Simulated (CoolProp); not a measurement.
The fluid at 298.15 K and 0.305 MPa is throttled through a valve to 0.0691 MPa with no heat exchange. The same conditions are run with several fluids, on thermodynamics alone (safety and materials aside).

Computed with CoolProp (reference Helmholtz-energy equation of state of each fluid (C2F6 (R116): Lemmon 2006; R1234yf: Lemmon 2022; dimethyl ether: Wu 2011; oxygen: Schmidt 1985; hydrogen chloride: Thol 2018)).

**Question.** Rank C2F6 (R116), R1234yf, dimethyl ether, oxygen, hydrogen chloride by temperature change (K), highest first.

**Answer.** oxygen (-0.6), C2F6 (R116) (-2.0), hydrogen chloride (-3.8), R1234yf (-4.6), dimethyl ether (-6.0)

```
fluid              final density (kg/m³)
-----------------  ---------------------
C2F6 (R116)                         3.90
R1234yf                             3.28
dimethyl ether                      1.33
oxygen                             0.894
hydrogen chloride                   1.03
```
